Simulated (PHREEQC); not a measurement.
Part of a PHREEQC output (ion-association model, wateq4f.dat) (species under 1e-09 mol/kgw left out):

```
Initial solution 1.

-----------------------------Solution composition------------------------------

	Elements           Molality       Moles

	F                 4.600e-03   4.600e-03
	K                 2.700e-03   2.700e-03

----------------------------Description of solution----------------------------

                                       pH  =   3.354      Charge balance
                                       pe  =   4.000
                        Activity of water  =   1.000
                 Ionic strength (mol/kgw)  =   3.168e-03
                       Mass of water (kg)  =   1.000e+00
                 Total alkalinity (eq/kg)  =  -1.900e-03
                       Temperature (°C)  =   5.00
                  Electrical balance (eq)  =   3.459e-14
 Percent error, 100*(Cat-|An|)/(Cat+|An|)  =   0.00
                               Iterations  =   7
                                  Total H  = 1.110143e+02
                                  Total O  = 5.550622e+01

----------------------------Distribution of species----------------------------

                                               Log       Log       Log    mole V
   Species          Molality    Activity  Molality  Activity     Gamma  cm³/mol

   H+              4.681e-04   4.430e-04    -3.330    -3.354    -0.024      0.00
   H2O             5.551e+01   9.999e-01     1.744    -0.000     0.000     18.02
F             4.600e-03
   F-              3.154e-03   2.970e-03    -2.501    -2.527    -0.026     (0)
   HF              1.398e-03   1.399e-03    -2.855    -2.854     0.000     (0)
   HF2-            1.375e-05   1.295e-05    -4.862    -4.888    -0.026     (0)
   H2F2            1.014e-05   1.015e-05    -4.994    -4.994     0.000     (0)
K             2.700e-03
   K+              2.700e-03   2.543e-03    -2.569    -2.595    -0.026     (0)

------------------------------Saturation indices-------------------------------

  Phase               SI** log IAP   log K(278 K,   1 atm)

  H2(g)           -14.71    -17.76   -3.06  H2
  H2O(g)           -2.06     -0.00    2.06  H2O
  O2(g)           -61.06    -63.77   -2.71  O2

**For a gas, SI = log10(fugacity). Fugacity = pressure * phi / 1 atm.
  For ideal gases, phi = 1.
```

What share of the F does its main species hold, and what mean charge does dissolved F carry?

F- holds 69 % of the F; over all its species the charge per F is -0.69.

Precipitation was switched off in this run. Constants without temperature data keep their 25 °C values here. Rows of some solids may be left out of the saturation table. The pe isn't typed and stays at its default of 4, so the indices of metals, sulfur and redox gases mean little. Solids whose constants lack an enthalpy keep their 25 °C log K in the table.
